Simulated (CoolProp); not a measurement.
A single-stage vapour-compression cycle with the fluid: evaporating at 325.15 K (dew point), condensing at 358.15 K (bubble point), superheat 8 K, subcooling 8 K, compressor efficiency 0.65, no pressure losses. The same conditions are run with several fluids, on thermodynamics alone (safety and materials aside).

Computed with CoolProp (reference Helmholtz-energy equation of state of each fluid (ethanol: Schroeder 2014; n-hexane: Thol 2019; diethyl ether: Thol 2014; R1234yf: Lemmon 2022; R236FA: Pan 2012; carbonyl sulfide: Lemmon 2006)).

```tsv
fluid	cooling COP	pressure ratio	discharge temperature (K)	refrigerating effect (kJ/kg)	volumetric capacity (kJ/m³)
ethanol	6.04	4.04	416.7	831	453
n-hexane	5.96	2.83	362.4	301	560
diethyl ether	5.90	2.51	365.8	295	1530
R1234yf	4.75	2.04	370.0	89.5	6680
R236FA	5.45	2.27	365.3	103	4060
carbonyl sulfide	4.95	1.88	396.3	179	11900
```
